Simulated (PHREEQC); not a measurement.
HCl is added in steps, without added water, to 1 kg of water holding 0.15 mol/kgw NaOH, 1.7e-06 mol/kgw H4SiO4 and 0.048 mol/kgw K3PO4, at 40 °C. Oxygen is held at 0.21 atm. CO2 from the air is kept out. Precipitation was switched off in this run.

Base run: PHREEQC, ion-association model, wateq4f.dat. Each further column changes one thing. The table gives H2PO4- (mol/kgw).

```tsv
HCl added (mol)	base	K3PO4 from 0.048 to 0.024 mol/kgw	H4SiO4 left out	H4SiO4 replaced by Na2SiF6 at the same molality	solids may form
0	4.37e-9	?	4.37e-9	4.37e-9	4.37e-9
0.0595	1.08e-8	6.75e-9	1.08e-8	1.08e-8	1.08e-8
0.1105	3.72e-8	?	3.72e-8	3.72e-8	3.72e-8
0.17	6.20e-7	?	6.20e-7	6.20e-7	6.20e-7
0.2295	0.0314	?	0.0314	0.0314	0.0314
0.2805	0.0242	0.00358	0.0242	0.0242	0.0242
0.34	0.00830	?	0.00830	0.00830	0.00830
```

Q: What belongs in the gaps?

A: 
- 0, K3PO4 from 0.048 to 0.024 mol/kgw: 2.68e-9
- 0.1105, K3PO4 from 0.048 to 0.024 mol/kgw: 2.56e-8
- 0.17, K3PO4 from 0.048 to 0.024 mol/kgw: 2.71e-6
- 0.2295, K3PO4 from 0.048 to 0.024 mol/kgw: 0.00925
- 0.34, K3PO4 from 0.048 to 0.024 mol/kgw: 0.00207

H3PO4, which wateq4f.dat lacks, is added to it with the constant of phreeqc.dat. Away from 25 °C the constants follow the database's enthalpies or fits; those with neither stay at their 25 °C values. SiF6-2 is the database's only silicon fluoride. Solids allowed in the column 'solids may form': Quartz, Halite.
